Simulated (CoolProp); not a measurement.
A single-stage vapour-compression cycle with the fluid: evaporating at 220.15 K (dew point), condensing at 254.15 K (bubble point), superheat 5 K, subcooling 2 K, compressor efficiency 0.6, no pressure losses. The same conditions are run with several fluids, on thermodynamics alone (safety and materials aside).

Computed with CoolProp (reference Helmholtz-energy equation of state of each fluid (R410A: Lemmon 2003; R1234yf: Lemmon 2022; fluoroethane (R161): Wu 2012; isobutene: Lemmon 2005; CH3F (R41): Lemmon 2006; R115: Lemmon 2016)). Blends and air are pseudo-pure fits.

```
fluid                cooling COP  pressure ratio  discharge temperature (K)  refrigerating effect (kJ/kg)  volumetric capacity (kJ/m³)
-------------------  -----------  --------------  -------------------------  ----------------------------  ---------------------------
R410A                       3.38            4.46                      317.5                           233                          ___
R1234yf                     3.44            4.97                        ___                           158                          310
fluoroethane (R161)         3.44            4.71                      322.8                           383                          471
isobutene                   3.51            5.75                      299.5                           ___                          120
CH3F (R41)                  3.24             ___                        ___                           ___                         2620
R115                        3.37            4.41                      275.4                           103                          ___
```

Some entries are withheld; supply them.


- R410A, volumetric capacity (kJ/m³): 876
- R1234yf, discharge temperature (K): 284.7
- isobutene, refrigerating effect (kJ/kg): 371
- CH3F (R41), pressure ratio: 3.42
- CH3F (R41), discharge temperature (K): 335.9
- CH3F (R41), refrigerating effect (kJ/kg): 385
- R115, volumetric capacity (kJ/m³): 457
